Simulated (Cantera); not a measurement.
An adiabatic, constant-pressure homogeneous reactor starts with CH3OH : O2 : N2 = 1 : 1.36 : 5.13 (molar parts), equivalence ratio 1.1, at 1598 K and 2850 Torr. Integrator tolerance rtol = 1e-08.

Detailed kinetics in Cantera: GRI-Mech 3.0 (53 species, 325 reactions). GRI-Mech 3.0 was tuned for natural gas; its chemistry of methanol as a main component is partial and can be far from experiment.

Task: What does this change do: O2 1.36 to 1.9 parts?

Result: 
```tsv
quantity	before	after
time of steepest temperature rise	29.0 µs	29.2 µs
temperature at 2.00 s	2854 K	2873 K
equilibrium temperature	2854 K	2873 K
x(CH3OH) at 2.00 s	<1e-12 (gas-phase equilibrium <1e-12)	<1e-12 (gas-phase equilibrium <1e-12)
x(O2) at 2.00 s	0.0133 (gas-phase equilibrium 0.0133)	0.0511 (gas-phase equilibrium 0.0511)
x(CH2O) at 2.00 s	1.99e-9 (gas-phase equilibrium 1.99e-9)	7.01e-10 (gas-phase equilibrium 7.01e-10)
x(H2O2) at 2.00 s	6.17e-7 (gas-phase equilibrium 6.17e-7)	1.22e-6 (gas-phase equilibrium 1.22e-6)
x(NO) at 2.00 s	0.00876 (gas-phase equilibrium 0.00876)	0.0171 (gas-phase equilibrium 0.0171)
x(CH2CO) at 2.00 s	<1e-12 (gas-phase equilibrium <1e-12)	<1e-12 (gas-phase equilibrium <1e-12)
x(C2H2) at 2.00 s	<1e-12 (gas-phase equilibrium <1e-12)	<1e-12 (gas-phase equilibrium <1e-12)
```
